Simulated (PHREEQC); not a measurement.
Part of a PHREEQC output (ion-association model, phreeqc.dat) (species under 1e-09 mol/kgw left out):

```
Initial solution 1.

-----------------------------Solution composition------------------------------

	Elements           Molality       Moles

	Cl                2.000e-04   2.000e-04
	Cu(2)             1.000e-04   1.000e-04
	F                 3.700e-04   3.700e-04
	Na                4.204e-01   4.204e-01
	S(6)              3.293e-01   3.293e-01
	Zn                9.300e-03   9.300e-03

----------------------------Description of solution----------------------------

                                       pH  =   1.280      Charge balance
                                       pe  =   4.000
    Specific Conductance (µS/cm,  25°C)  = 45695
                        Density (g/cm³)  =   1.03436
                               Volume (L)  =   1.00753
                        Activity of water  =   0.987
                 Ionic strength (mol/kgw)  =   5.793e-01
                       Mass of water (kg)  =   1.000e+00
                 Total alkalinity (eq/kg)  =  -2.200e-01
                       Temperature (°C)  =  25.00
                           Pressure (atm)  = 100.00
                  Electrical balance (eq)  =   2.791e-12
 Percent error, 100*(Cat-|An|)/(Cat+|An|)  =   0.00
                               Iterations  =  10
                                  Total H  = 1.112324e+02
                                  Total O  = 5.682342e+01

----------------------------Distribution of species----------------------------

                                               Log       Log       Log    mole V
   Species          Molality    Activity  Molality  Activity     Gamma  cm³/mol

   H+              6.899e-02   5.247e-02    -1.161    -1.280    -0.119      0.00
   H2O             5.551e+01   9.869e-01     1.744    -0.006     0.000     17.99
Cl            2.000e-04
   Cl-             1.996e-04   1.281e-04    -3.700    -3.893    -0.193     18.78
   ZnCl+           3.954e-07   2.535e-07    -6.403    -6.596    -0.193    -15.16
   CuCl+           6.441e-09   4.129e-09    -8.191    -8.384    -0.193      1.74
Cu(2)         1.000e-04
   Cu+2            5.123e-05   1.234e-05    -4.290    -4.909    -0.618    -24.48
   CuSO4           4.876e-05   5.572e-05    -4.312    -4.254     0.058     13.09
   CuCl+           6.441e-09   4.129e-09    -8.191    -8.384    -0.193      1.74
   CuF+            1.515e-09   1.120e-09    -8.819    -8.951    -0.131     (0)
F             3.700e-04
   HF              3.603e-04   4.117e-04    -3.443    -3.385     0.058     12.70
   F-              8.866e-06   5.516e-06    -5.052    -5.258    -0.206     -0.38
   NaF             7.214e-07   8.244e-07    -6.142    -6.084     0.058      7.56
   ZnF+            6.744e-08   4.986e-08    -7.171    -7.302    -0.131     (0)
   HF2-            1.130e-08   8.354e-09    -7.947    -8.078    -0.131     22.77
   CuF+            1.515e-09   1.120e-09    -8.819    -8.951    -0.131     (0)
Na            4.204e-01
   Na+             3.738e-01   2.684e-01    -0.427    -0.571    -0.144     -0.26
   NaSO4-          4.660e-02   3.191e-02    -1.332    -1.496    -0.164     19.95
   NaF             7.214e-07   8.244e-07    -6.142    -6.084     0.058      7.56
S(6)          3.293e-01
   HSO4-           1.506e-01   1.114e-01    -0.822    -0.953    -0.131     40.68
   SO4-2           1.234e-01   2.405e-02    -0.909    -1.619    -0.710     16.75
   NaSO4-          4.660e-02   3.191e-02    -1.332    -1.496    -0.164     19.95
   ZnSO4           3.100e-03   3.542e-03    -2.509    -2.451     0.058     21.71
   Zn(SO4)2-2      2.776e-03   8.295e-04    -2.557    -3.081    -0.525     -6.15
   CuSO4           4.876e-05   5.572e-05    -4.312    -4.254     0.058     13.09
Zn            9.300e-03
   Zn+2            3.424e-03   7.042e-04    -2.465    -3.152    -0.687    -23.28
   ZnSO4           3.100e-03   3.542e-03    -2.509    -2.451     0.058     21.71
   Zn(SO4)2-2      2.776e-03   8.295e-04    -2.557    -3.081    -0.525     -6.15
   ZnCl+           3.954e-07   2.535e-07    -6.403    -6.596    -0.193    -15.16
   ZnF+            6.744e-08   4.986e-08    -7.171    -7.302    -0.131     (0)

------------------------------Saturation indices-------------------------------

  Phase               SI** log IAP   log K(298 K, 100 atm)

  H2(g)           -10.61    -13.76   -3.15  H2
  H2O(g)           -1.48     -0.01    1.47  H2O
  Halite           -6.05     -4.46    1.59  NaCl
  O2(g)           -62.02    -64.96   -2.95  O2
  Zn(OH)2(e)      -12.08     -0.60   11.48  Zn(OH)2

**For a gas, SI = log10(fugacity). Fugacity = pressure * phi / 1 atm.
  For ideal gases, phi = 1.
```

Task: What share of the Zn does its main species hold, and what mean charge does dissolved Zn carry?

Result: Zn+2 holds 37 % of the Zn; over all its species the charge per Zn is 0.14.

Precipitation was switched off in this run. Complexes and solids missing from the database can't appear. Under pressure, the constants of complexes without a molar volume in the database are unreliable. Rows of some solids may be left out of the saturation table. The pe isn't typed and stays at its default of 4, so the indices of metals, sulfur and redox gases mean little. Solids without a molar volume get a wrong pressure term in the table.
